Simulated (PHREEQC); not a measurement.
PHREEQC input (Pitzer model, pitzer.dat):

```
SOLUTION 1
  temp 25
  units mol/kgw
  pH 7 charge
  Cl 6.4
  Mg 3.2
  B 0.084
  Na 0.042
END
```

Output:

```
Initial solution 1.

-----------------------------Solution composition------------------------------

	Elements           Molality       Moles

	B                 8.400e-02   8.400e-02
	Cl                6.400e+00   6.400e+00
	Mg                3.200e+00   3.200e+00
	Na                4.200e-02   4.200e-02

----------------------------Description of solution----------------------------

                                       pH  =   6.263      Charge balance
                                       pe  =   4.000
    Specific Conductance (µS/cm,  25°C)  = 133990
                        Density (g/cm³)  =   1.20911
                               Volume (L)  =   1.08459
                        Activity of water  =   0.692
                 Ionic strength (mol/kgw)  =   9.576e+00
                       Mass of water (kg)  =   1.000e+00
                 Total alkalinity (eq/kg)  =   4.200e-02
                       Temperature (°C)  =  25.00
                  Electrical balance (eq)  =   2.395e-12
 Percent error, 100*(Cat-|An|)/(Cat+|An|)  =   0.00
                               Iterations  =  25
                         Gamma iterations  =   8
                      Osmotic coefficient  =   2.11282
                         Density of water  =   0.99704
                                  Total H  = 1.112878e+02
                                  Total O  = 5.579089e+01

----------------------------Distribution of species----------------------------

                                                    MacInnes  MacInnes
                                MacInnes       Log       Log       Log    mole V
   Species          Molality    Activity  Molality  Activity     Gamma  cm³/mol

   OH-             6.058e-07   1.283e-08    -6.218    -7.892    -1.674      9.21
   H+              2.604e-08   5.455e-07    -7.584    -6.263     1.321      0.00
   H2O             5.551e+01   6.916e-01     1.744    -0.160     0.000     18.07
B             8.400e-02
   B(OH)3          3.757e-02   1.194e-01    -1.425    -0.923     0.502     39.23
   MgB(OH)4+       3.328e-02   2.949e-01    -1.478    -0.530     0.947     (0)
   B(OH)4-         5.044e-03   8.731e-05    -2.297    -4.059    -1.762     (0)
   B4O5(OH)4-2     1.219e-03   1.516e-07    -2.914    -6.819    -3.905     (0)
   B3O3(OH)4-      1.076e-03   1.934e-04    -2.968    -3.714    -0.746     (0)
Cl            6.400e+00
   Cl-             6.400e+00   4.532e+00     0.806     0.656    -0.150     20.55
Mg            3.200e+00
   Mg+2            3.167e+00   1.348e+02     0.501     2.130     1.629    -16.24
   MgB(OH)4+       3.328e-02   2.949e-01    -1.478    -0.530     0.947     (0)
   MgOH+           1.589e-04   2.653e-04    -3.799    -3.576     0.223     (0)
Na            4.200e-02
   Na+             4.200e-02   1.945e-01    -1.377    -0.711     0.666      1.95

------------------------------Saturation indices-------------------------------

  Phase               SI** log IAP   log K(298 K,   1 atm)

  Bischofite       -2.11      2.48    4.59  MgCl2:6H2O
  Borax            -5.85      6.61   12.46  Na2(B4O5(OH)4):8H2O
  Boric_acid,s     -0.89     -0.92   -0.03  B(OH)3
  Brucite          -2.77    -13.65  -10.88  Mg(OH)2
  H2O(g)           -1.66     -0.16    1.50  H2O
  Halite           -1.64     -0.05    1.58  NaCl
  MgCl2_2H2O      -11.43      3.12   14.56  MgCl2:2H2O
  MgCl2_4H2O       -4.18      2.80    6.98  MgCl2:4H2O
  NaB5O8:5H2O      -4.64      1.26    5.89  NaB5O8:5H2O
  NaBO2:4H2O       -5.42      4.15    9.57  NaBO2:4H2O

**For a gas, SI = log10(fugacity). Fugacity = pressure * phi / 1 atm.
  For ideal gases, phi = 1.
```

Precipitation was switched off in this run. In brines, pH and single-ion activities rest on the MacInnes convention. Rows of some solids may be left out of the saturation table. The pe isn't typed and stays at its default of 4, so the indices of metals, sulfur and redox gases mean little.
